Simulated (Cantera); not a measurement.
A perfectly stirred reactor is fed with 8.34 % C2H4, 19.3 % O2, 72.4 % N2, at 7500 Torr; it is adiabatic with a 500 K inlet, and is followed from long to short residence time, starting on the burning branch (τ in s: 0.44, 0.1, 0.024, 0.0055, 0.0013, 0.0003, 6.9e-05, 1.6e-05, 3.7e-06).

Detailed kinetics in Cantera: GRI-Mech 3.0 (53 species, 325 reactions). GRI-Mech 3.0 was tuned for natural gas; its chemistry of ethylene as a main component is partial and can be far from experiment.

### Question
Predict: blow-out, bracketed by the residence times tried; x(C2H4) at τ = 0.440 s; x(O2) at τ = 0.440 s; x(O) at τ = 0.440 s; x(NO) at τ = 0.440 s; x(CH4) at τ = 0.440 s; x(C2H4) at τ = 1.30 ms; x(O2) at τ = 1.30 ms; x(O) at τ = 1.30 ms; x(NO) at τ = 1.30 ms; x(CH4) at τ = 1.30 ms.

### Answer
```json
{
  "blow_out_bracketed_by_the_residence_times_tried": "burning at 16.0 µs, out at 3.70 µs",
  "x(C2H4) at τ = 0.440 s": "5.42e-8",
  "x(O2) at τ = 0.440 s": "7.49e-5",
  "x(O) at τ = 0.440 s": "3.36e-5",
  "x(NO) at τ = 0.440 s": "0.000380",
  "x(CH4) at τ = 0.440 s": "1.43e-7",
  "x(C2H4) at τ = 1.30 ms": "1.04e-5",
  "x(O2) at τ = 1.30 ms": "0.000574",
  "x(O) at τ = 1.30 ms": "0.000133",
  "x(NO) at τ = 1.30 ms": "0.000608",
  "x(CH4) at τ = 1.30 ms": "9.23e-6"
}
```
